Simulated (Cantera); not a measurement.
Cantera with NASA thermochemical tables; ideal gases at 1 bar, condensed phases pure. Values are per mole of reaction as written; species without (g) are pure solids or liquids, kept so even where they would boil at 1 bar. TiO: taken at fixed stoichiometry.

Between 300 and 1450 K, where is each reaction favourable under standard conditions?
- TiO₂ ⇌ O(g) + TiO(g)
- TiO₂ ⇌ O(g) + TiO


- TiO₂ ⇌ O(g) + TiO(g): ΔG° is 1145 kJ at 300 K and 761 kJ at 1450 K; it stays positive (K < 1). ΔH° is 1232 kJ and ΔS° 325 J/K at 1450 K.
- TiO₂ ⇌ O(g) + TiO: ΔG° is 608 kJ at 300 K and 435 kJ at 1450 K; it stays positive (K < 1). ΔH° is 661 kJ and ΔS° 156 J/K at 1450 K.
